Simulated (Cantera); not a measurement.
Cantera with NASA thermochemical tables; ideal gases at 1 bar, condensed phases pure. Values are per mole of reaction as written; species without (g) are pure solids or liquids, kept so even where they would boil at 1 bar. VO: taken at fixed stoichiometry.

4 VO2(g) + N2(g) → 2 NO2(g) + 4 VO

```
T (K)  ΔH° (kJ)  ΔS° (J/K)  ΔG° (kJ)  log10 K
-----  --------  ---------  --------  -------
673      -704.7     -566.1    -323.7    25.12
773      -697.2     -555.7    -267.6    18.08
873         [?]        [?]       [?]      [?]
973      -680.3     -536.4    -158.5     8.51
1073     -671.0     -527.2    -105.3     5.13
1173     -661.0     -518.3     -53.0     2.36
1273        [?]        [?]       [?]      [?]
1373     -639.1     -501.1      48.9    -1.86
```

Problem. What belongs in the gaps?

Solution. 
- 873, ΔH° (kJ): -689.1
- 873, ΔS° (J/K): -545.8
- 873, ΔG° (kJ): -212.6
- 873, log10 K: 12.72
- 1273, ΔH° (kJ): -650.3
- 1273, ΔS° (J/K): -509.6
- 1273, ΔG° (kJ): -1.6
- 1273, log10 K: 0.07
